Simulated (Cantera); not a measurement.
A Cantera script and what it prints.

```python
import numpy as np
import cantera as ct

gas_names = """
    AL ALH ALO ALOH ALO2 ALO2H AL2 AL2O AL2O2 H HALO HO2 H2 H2O H2O2 Mg MgH MgO MgOH MgO2H2 Mg2 O OH O2
    O3
""".split()
cond_names = """
    AL(cr) AL(L) AL2O3(a) AL2O3(L) H2O(s) H2O(L) Mg(cr) Mg(L) MgAL2O4(s) MgAL2O4(L) MgO(s) MgO(L)
    MgO2H2(s)
""".split()


# ... load() reads the species with a 1 bar reference pressure and builds the phases ...
atoms = {
    'Al2O3': {'AL': 2, 'O': 3},
    'MgO': {'Mg': 1, 'O': 1},
    'H2O': {'H': 2, 'O': 1},
}
top_T = {}  # K; cautious upper limits of use, not melting points


# ... equilibrate(T, P, feed) seeds the gas with the atoms and calls Mixture.equilibrate('TP', solver="vcs", rtol=1e-11, max_steps=5000) ...
results = []
T = 1573  # K
P = 26  # Pa
for m in [0.42, 0.52, 0.64, 0.79, 0.99, 1.2, 1.5, 1.9, 2.3]:
    feed = {'Al2O3': 1, 'MgO': m, 'H2O': 2}  # mol
    mix = equilibrate(T, P, feed)
    results.append((T, P, feed, dict(zip(mix.species_names, mix.species_moles))))

top = {s: max(r[3][s] / sum(r[3][g] for g in gas_names) for r in results) for s in gas_names}
cols = sorted((s for s in top if top[s] > 1e-05), key=lambda s: -top[s])[:9]
seen = [c for c in cond_names if any(r[3].get(c, 0) > 1e-12 for r in results)]
print("log10 of partial pressures in bar; condensed amounts in mol")
print(f"{'n(MgO)':>10s}" + "".join(f"{s[:9]:>10s}" for s in cols + seen))
for T, P, feed, n in results:
    ng = sum(n[g] for g in gas_names)
    print(f"{feed['MgO']:10.4g}" + "".join(f"{np.log10(max(n[s] / ng * P / 1e5, 1e-99)):10.3f}" for s in cols)
          + "".join(f"{n.get(c, 0):10.4g}" for c in seen))
```

Result:

```
log10 of partial pressures in bar; condensed amounts in mol
    n(MgO)       H2O        H2        O2        OH         H         O  AL2O3(a) MgAL2O4(s    MgO(s)
      0.42    -3.589    -5.824    -6.167    -6.510    -7.303    -8.065      0.58      0.42         0
      0.52    -3.589    -5.824    -6.167    -6.510    -7.303    -8.065      0.48      0.52         0
      0.64    -3.589    -5.824    -6.167    -6.510    -7.303    -8.065      0.36      0.64         0
      0.79    -3.589    -5.824    -6.167    -6.510    -7.303    -8.065      0.21      0.79         0
      0.99    -3.589    -5.824    -6.167    -6.510    -7.303    -8.065      0.01      0.99         0
       1.2    -3.589    -5.824    -6.167    -6.510    -7.303    -8.065         0         1       0.2
       1.5    -3.589    -5.824    -6.167    -6.510    -7.303    -8.065         0         1       0.5
       1.9    -3.589    -5.824    -6.167    -6.510    -7.303    -8.065         0         1       0.9
       2.3    -3.589    -5.824    -6.167    -6.510    -7.303    -8.065         0         1       1.3
```

Cantera equilibrium calculation (NASA polynomials, part measured and part estimated; ideal gas, pure solids and liquids). Mutual solubility and eutectic melting of coexisting phases are not modelled. Condensed phases not in the tables: alloys, solid solutions and most ternary compounds.
